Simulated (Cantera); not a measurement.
## Ignition delay

Mixture: 7.75 % C2H4, 19.4 % O2, 72.9 % N2, at 608 Torr, adiabatic and at constant pressure. Ignition delay is the time to a rise of 400 K.

Computed with Cantera and GRI-Mech 3.0 (53 species, 325 reactions). GRI-Mech 3.0 was tuned for natural gas; its chemistry of ethylene as a main component is partial and can be far from experiment. Where the delays flatten at high temperature, the 400 K rule measures the pace of heat release, not the induction time.

```tsv
T0 (K)	delay (ms)
1273	0.154
1323	0.0985
1373	0.0701
1423	0.0530
1473	0.0417
1523	0.0338
```

```json
{
 "apparent activation energy between 1423 and 1523 K": "81 kJ/mol"
}
```
